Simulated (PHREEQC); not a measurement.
Dissolve 0.019 mol Pb(NO3)2 and 0.032 mol Na2SO4 per kg of water at 94 °C. Closed to the air; pH follows from the charge balance.

The numbers come from PHREEQC with the ion-association model, phreeqc.dat.

Problem. Give the saturation index SI = log(IAP/K) of Anglesite (PbSO4), Pb(OH)2 (Pb(OH)2), before anything precipitates. Which could form?

Solution. Anglesite +2.68; Pb(OH)2 +1.88. Supersaturated: Anglesite, Pb(OH)2. (pH 5.35.)

Away from 25 °C the constants follow the database's enthalpies or fits; those with neither stay at their 25 °C values.
